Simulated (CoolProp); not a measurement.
The fluid at 298.15 K and 6.85 MPa flows at 5.6 m/s in a round tube of 4.6 mm bore and 15 µm roughness, fully developed (64/Re and Nu = 3.66 if laminar; Colebrook and Gnielinski if turbulent). The same conditions are run with several fluids, on thermodynamics alone (safety and materials aside).

Computed with CoolProp (reference Helmholtz-energy equation of state of each fluid (CHF3 (R23): Penoncello 2003; water: Wagner 2002; n-decane: Lemmon 2006; ethylbenzene: Zhou 2012; R507A: Lemmon 2003)). Blends and air are pseudo-pure fits.

```csv
fluid,Reynolds number,Darcy friction factor,pressure drop (Pa/m),heat-transfer coefficient (W/(m² K)),mass flow (kg/h)
CHF3 (R23),333000,0.0272,…,24200,…
water,…,0.0305,…,30400,…
n-decane,20500,0.0318,79300,6630,245
ethylbenzene,34500,0.0300,88800,8780,291
R507A,188000,…,103000,16500,369
```

Q: Fill in the missing entries.

A: 
- CHF3 (R23), pressure drop (Pa/m): 82900
- CHF3 (R23), mass flow (kg/h): 300
- water, Reynolds number: 29000
- water, pressure drop (Pa/m): 104000
- water, mass flow (kg/h): 335
- R507A, Darcy friction factor: 0.0275

Transport values come from each fluid's own correlations; those of ethylbenzene are estimates that may be off by 10 % or more.
